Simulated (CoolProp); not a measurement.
A single-stage vapour-compression cycle with isopentane: evaporating at 270.15 K (dew point), condensing at 329.15 K (bubble point), superheat 8 K, subcooling 5 K, compressor efficiency 0.65, no pressure losses. Each further row changes one setting.

The numbers come from the reference Helmholtz-energy equation of state, Lemmon 2006 in CoolProp. It is a short technical equation, of lower accuracy than the large ones.

| case | cooling COP | pressure ratio | discharge temperature (K) | refrigerating effect (kJ/kg) | volumetric capacity (kJ/m³) |
|---|---|---|---|---|---|
| as stated | … | 8.07 | 344.7 | 255 | 245 |
| evaporating temperature 275.15 K | … | … | … | … | … |
| condensing temperature 324.15 K | 2.70 | 6.99 | … | 267 | 257 |
| subcooling 10 K | 2.51 | 8.07 | 344.7 | 267 | 257 |
| superheat 18 K | 2.45 | 8.07 | … | 271 | 251 |
| compressor efficiency 0.55 | 2.03 | 8.07 | 354.6 | 255 | 245 |

Problem. What belongs in the gaps?

Solution. 
- as stated, cooling COP: 2.39
- evaporating temperature 275.15 K, cooling COP: 2.73
- evaporating temperature 275.15 K, pressure ratio: 6.49
- evaporating temperature 275.15 K, discharge temperature (K): 343.2
- evaporating temperature 275.15 K, refrigerating effect (kJ/kg): 263
- evaporating temperature 275.15 K, volumetric capacity (kJ/m³): 309
- condensing temperature 324.15 K, discharge temperature (K): 340.1
- superheat 18 K, discharge temperature (K): 355.0
